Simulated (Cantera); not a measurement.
Charge: 1 mol CCl4, 0.26 mol HCl, at 1425 °C and 750 Torr.

Equilibrium computed with Cantera from the NASA thermochemical tables; the gas is ideal and each condensed phase is pure. Candidate condensed phases: C, C6H6, C7H8, C8H18; 91 gas species. The numbers say what is thermodynamically allowed, not how fast it happens.

Base state: Cl2 0.731, Cl 0.163, HCl 0.106, C2Cl2 4.95e-5, CCl4 4.93e-5, CCl3 1.86e-5 (mole fractions); condensed: C(graphite).

Task: What changes in the equilibrium state with this change: temperature from 1425 °C to 1200 °C?

Result: 
| species | before | after |
|---|---|---|
| Cl2 | 0.731 | 0.843 |
| HCl | 0.106 | 0.112 |
| Cl | 0.163 | 0.0446 |
| C2Cl2 | 4.95e-5 | 5.69e-6 |
| CCl4 | 4.93e-5 | 0.000164 |
| CCl3 | 1.86e-5 | 9.32e-6 |
| C(graphite), mol | 1.000 | 1.000 |
Gases not in the tables: chlorinated aromatics.

Task: What changes in the equilibrium state with this change: temperature from 1425 °C to 825 °C?

Result: 
```tsv
species	before	after
Cl2	0.731	0.881
HCl	0.106	0.115
CCl4	4.93e-5	0.00204
Cl	0.163	0.00139
C2Cl2	4.95e-5	1.55e-8
CCl3	1.86e-5	9.88e-7
C(graphite), mol	1.000	0.995
```
Gases not in the tables: chlorinated aromatics.
